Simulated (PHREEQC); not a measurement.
Part of a PHREEQC output (ion-association model, phreeqc.dat) (species under 1e-09 mol/kgw left out):

```
Initial solution 1.

-----------------------------Solution composition------------------------------

	Elements           Molality       Moles

	Na                1.670e-01   1.670e-01
	P                 1.350e-01   1.350e-01
	S(6)              1.600e-02   1.600e-02

----------------------------Description of solution----------------------------

                                       pH  =   4.429      Charge balance
                                       pe  =   4.000
    Specific Conductance (µS/cm,  25°C)  = 11322
                        Density (g/cm³)  =   1.01077
                               Volume (L)  =   1.00762
                        Activity of water  =   0.995
                 Ionic strength (mol/kgw)  =   1.771e-01
                       Mass of water (kg)  =   1.000e+00
                 Total alkalinity (eq/kg)  =  -7.762e-10
                       Temperature (°C)  =  25.00
                  Electrical balance (eq)  =   1.196e-09
 Percent error, 100*(Cat-|An|)/(Cat+|An|)  =   0.00
                               Iterations  =   9
                                  Total H  = 1.112824e+02
                                  Total O  = 5.611022e+01

----------------------------Distribution of species----------------------------

                                               Log       Log       Log    mole V
   Species          Molality    Activity  Molality  Activity     Gamma  cm³/mol

   H+              4.637e-05   3.720e-05    -4.334    -4.429    -0.096      0.00
   H2O             5.551e+01   9.946e-01     1.744    -0.002     0.000     18.07
Na            1.670e-01
   Na+             1.637e-01   1.234e-01    -0.786    -0.909    -0.123     -0.96
   NaSO4-          3.206e-03   2.416e-03    -2.494    -2.617    -0.123     17.30
   NaHPO4-         5.377e-05   4.052e-05    -4.269    -4.392    -0.123     46.20
P             1.350e-01
   H2PO4-          1.339e-01   1.009e-01    -0.873    -0.996    -0.123     33.77
   HPO4-2          5.419e-04   1.684e-04    -3.266    -3.774    -0.508      8.18
   H3PO4           5.305e-04   5.526e-04    -3.275    -3.258     0.018     47.41
   NaHPO4-         5.377e-05   4.052e-05    -4.269    -4.392    -0.123     46.20
S(6)          1.600e-02
   SO4-2           1.278e-02   3.905e-03    -1.894    -2.408    -0.515     15.98
   NaSO4-          3.206e-03   2.416e-03    -2.494    -2.617    -0.123     17.30
   HSO4-           1.879e-05   1.412e-05    -4.726    -4.850    -0.124     40.63

------------------------------Saturation indices-------------------------------

  Phase               SI** log IAP   log K(298 K,   1 atm)

  H2(g)           -16.91    -20.01   -3.10  H2
  H2O(g)           -1.51     -0.00    1.50  H2O
  O2(g)           -49.47    -52.37   -2.89  O2

**For a gas, SI = log10(fugacity). Fugacity = pressure * phi / 1 atm.
  For ideal gases, phi = 1.
```

Q: What share of the Na does its main species hold, and what mean charge does dissolved Na carry?

A: Na+ holds 98 % of the Na; over all its species the charge per Na is 0.96.

No solid was allowed to form. Complexes and solids missing from the database can't appear. Rows of some solids may be left out of the saturation table. The pe isn't typed and stays at its default of 4, so the indices of metals, sulfur and redox gases mean little.
